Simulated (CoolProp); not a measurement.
CF3OCH3 (HFE-143m) at several states: fugacity coefficient from the reference equation and from simpler models built on Tc = 104.8 °C, pc = 3.645 MPa, ω = 0.289; each cubic takes its own stable root.

The numbers come from the reference Helmholtz-energy equation of state, Akasaka 2012 in CoolProp.

| T (°C) | p (MPa) | phase | reference | Redlich-Kwong | Soave-Redlich-Kwong | Peng-Robinson |
|---|---|---|---|---|---|---|
| 70.65 | 7.2 | liquid | 0.2304 | ___ | 0.2514 | 0.2380 |
| 62.85 | 0.354 | gas | ___ | 0.9540 | ___ | 0.9476 |
| 30.95 | 7.2 | liquid | ___ | 0.1449 | 0.1108 | 0.1052 |
| 18.45 | 7.2 | liquid | 0.07369 | ___ | 0.07975 | 0.07587 |
| -22.05 | 7.2 | liquid | 0.01879 | 0.03679 | ___ | 0.01932 |
| 35.45 | 0.392 | gas | 0.9184 | 0.9355 | 0.9301 | ___ |

Task: Some entries are withheld; supply them.

Result: 
- 70.65, Redlich-Kwong: 0.2771
- 62.85, reference: 0.9457
- 62.85, Soave-Redlich-Kwong: 0.9516
- 30.95, reference: 0.1020
- 18.45, Redlich-Kwong: 0.1116
- -22.05, Soave-Redlich-Kwong: 0.02000
- 35.45, Peng-Robinson: 0.9256
